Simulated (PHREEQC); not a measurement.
Solution (20 °C): 8.7 mmol/kgw ZnSO4, 0.066 mmol/kgw CuCl2 and 100 mmol/kgw SrBr2. It is in equilibrium with CO2 at log p = -2 (atm). Otherwise closed; pH follows from the charge balance.

Equilibrium calculation in PHREEQC: ion-association model, phreeqc.dat.

```
Item                         Result
--------------------  -------------
pH                             4.79
ionic strength        0.315 mol/kgw
specific conductance    16600 µS/cm
density                 1.021 g/cm³
```

```csv
species,molality,activity,log γ
Br-,0.200,0.131,-0.183
Sr+2,0.0955,0.0276,-0.539
Zn+2,0.00817,0.00209,-0.592
SrSO4,0.00446,0.00479,0.032
SO4-2,0.00380,0.000945,-0.604
ZnSO4,0.000414,0.000446,0.032
CO2,0.000364,0.000392,0.032
Cl-,0.000131,8.99e-5,-0.165
ZnBr+,9.83e-5,7.22e-5,-0.134
Cu+2,6.27e-5,1.81e-5,-0.540
H+,2.08e-5,1.62e-5,-0.107
HCO3-,1.38e-5,9.95e-6,-0.142
Zn(SO4)2-2,1.22e-5,3.56e-6,-0.536
```

Precipitation was switched off in this run. Saturation is exceeded, for instance for Celestite; the values hold only as long as no solid forms. Complexes and solids missing from the database can't appear.
